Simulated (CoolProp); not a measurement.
The fluid at 269.54 K and 0.106 MPa is compressed adiabatically to 0.709 MPa with isentropic efficiency 0.6. The same conditions are run with several fluids, on thermodynamics alone (safety and materials aside).

Computed with CoolProp (reference Helmholtz-energy equation of state of each fluid (normal hydrogen: Leachman 2009; chloromethane (R40): Thol 2014; R1234yf: Lemmon 2022; R134a: Tillner-Roth 1994)).

```csv
fluid,work (kJ/kg),final temperature (K),final density (kg/m³)
normal hydrogen,4690,593.7,0.289
chloromethane (R40),165,456.4,9.71
R1234yf,63.2,346.0,31.2
R134a,72.4,359.9,26.1
```
